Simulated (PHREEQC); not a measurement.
PHREEQC input (ion-association model, wateq4f.dat):

```
SOLUTION_SPECIES
  PO4-3 + 3H+ = H3PO4  # constants of phreeqc.dat
    -log_k 21.721
    -delta_h -10.1 kJ
SOLUTION 1
  temp 25
  units mmol/kgw
  pH 7 charge
  C(4) 9.6
  K 9.732
  P 0.066
END
```

Output (species under 1e-10 mol/kgw left out):

```
Initial solution 1.

-----------------------------Solution composition------------------------------

	Elements           Molality       Moles

	C(4)              9.600e-03   9.600e-03
	K                 9.732e-03   9.732e-03
	P                 6.600e-05   6.600e-05

----------------------------Description of solution----------------------------

                                       pH  =   8.258      Charge balance
                                       pe  =   4.000
                        Activity of water  =   1.000
                 Ionic strength (mol/kgw)  =   9.900e-03
                       Mass of water (kg)  =   1.000e+00
                 Total alkalinity (eq/kg)  =   9.666e-03
                       Total CO2 (mol/kg)  =   9.600e-03
                       Temperature (°C)  =  25.00
                  Electrical balance (eq)  =   2.567e-17
 Percent error, 100*(Cat-|An|)/(Cat+|An|)  =   0.00
                               Iterations  =   7
                                  Total H  = 1.110219e+02
                                  Total O  = 5.553518e+01

----------------------------Distribution of species----------------------------

                                               Log       Log       Log    mole V
   Species          Molality    Activity  Molality  Activity     Gamma  cm³/mol

   OH-             2.012e-06   1.812e-06    -5.696    -5.742    -0.046     (0)
   H+              6.046e-09   5.524e-09    -8.219    -8.258    -0.039      0.00
   H2O             5.551e+01   9.997e-01     1.744    -0.000     0.000     18.07
C(4)          9.600e-03
   HCO3-           9.387e-03   8.500e-03    -2.027    -2.071    -0.043     (0)
   CO3-2           1.074e-04   7.216e-05    -3.969    -4.142    -0.173     (0)
   CO2             1.054e-04   1.056e-04    -3.977    -3.976     0.001     (0)
K             9.732e-03
   K+              9.731e-03   8.766e-03    -2.012    -2.057    -0.045     (0)
   KHPO4-          7.730e-07   6.999e-07    -6.112    -6.155    -0.043     (0)
P             6.600e-05
   HPO4-2          6.120e-05   4.095e-05    -4.213    -4.388    -0.174     (0)
   H2PO4-          4.024e-06   3.643e-06    -5.395    -5.439    -0.043     (0)
   KHPO4-          7.730e-07   6.999e-07    -6.112    -6.155    -0.043     (0)
   PO4-3           8.252e-09   3.342e-09    -8.083    -8.476    -0.393     (0)

------------------------------Saturation indices-------------------------------

  Phase               SI** log IAP   log K(298 K,   1 atm)

  CO2(g)           -2.51     -3.98   -1.47  CO2
  H2(g)           -24.52    -27.67   -3.15  H2
  H2O(g)           -1.51     -0.00    1.51  H2O
  O2(g)           -34.16    -37.05   -2.89  O2

**For a gas, SI = log10(fugacity). Fugacity = pressure * phi / 1 atm.
  For ideal gases, phi = 1.
```

This is a speciation only: nothing precipitates in the calculation. H3PO4, which wateq4f.dat lacks, is added to it with the constant of phreeqc.dat. Rows of some solids may be left out of the saturation table. The pe isn't typed and stays at its default of 4, so the indices of metals, sulfur and redox gases mean little.
